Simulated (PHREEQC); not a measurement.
Solution (25 °C): 0.0019 mol H3AsO3 and 2.9e-05 mol PbCl2 per kg of water. Closed to the air; pH follows from the charge balance.

The numbers come from PHREEQC with the ion-association model, wateq4f.dat.

Each row changes one thing in this solution. Precipitation was switched off in this run.

| case | pH | H2AsO3- (mol/kgw) | PbOH+ (mol/kgw) | PbCl+ (mol/kgw) | H4AsO3+ (mol/kgw) | Pb2OH+3 (mol/kgw) | SI of Pb(OH)2 (Pb(OH)2) | SI of Arsenolite (As2O3) |
|---|---|---|---|---|---|---|---|---|
| as made | 5.86 | 9.90e-7 | 3.92e-7 | 6.30e-8 | 1.31e-9 | 2.62e-10 | -0.99 | -4.06 |
| temperature from 25 to 40 °C | 5.77 | 1.37e-6 | 3.19e-7 | 8.98e-8 | 1.61e-9 | 2.14e-10 | -0.68 | -4.32 |
| PbCl2 from 2.9e-05 to 0.00029 mol/kgw | 5.60 | 5.58e-7 | 2.00e-6 | 5.65e-6 | 2.43e-9 | 1.44e-8 | -0.55 | -4.06 |
| 0.00033 mol/kgw NH4Cl added | 5.85 | 9.65e-7 | 3.60e-7 | 3.97e-7 | 1.37e-9 | 2.50e-10 | -1.05 | -4.06 |

Constants without temperature data keep their 25 °C values here.
